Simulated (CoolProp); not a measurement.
The fluid at 557.82 K and 5.75 MPa is throttled through a valve to 3.13 MPa with no heat exchange. The same conditions are run with several fluids, on thermodynamics alone (safety and materials aside).

Values from CoolProp's reference Helmholtz-energy equation of state of each fluid (octamethyltrisiloxane (MDM): Thol 2017; n-dodecane: Lemmon 2004; m-xylene: Zhou 2012; o-xylene: Zhou 2012; n-nonane: Lemmon 2006).

Task: Rank octamethyltrisiloxane (MDM), n-dodecane, m-xylene, o-xylene, n-nonane by temperature change (K), highest first.

Result: n-dodecane (-0.0), o-xylene (-0.5), m-xylene (-0.9), n-nonane (-1.1), octamethyltrisiloxane (MDM) (-1.5)

```csv
fluid,final density (kg/m³)
octamethyltrisiloxane (MDM),501
n-dodecane,537
m-xylene,582
o-xylene,611
n-nonane,467
```
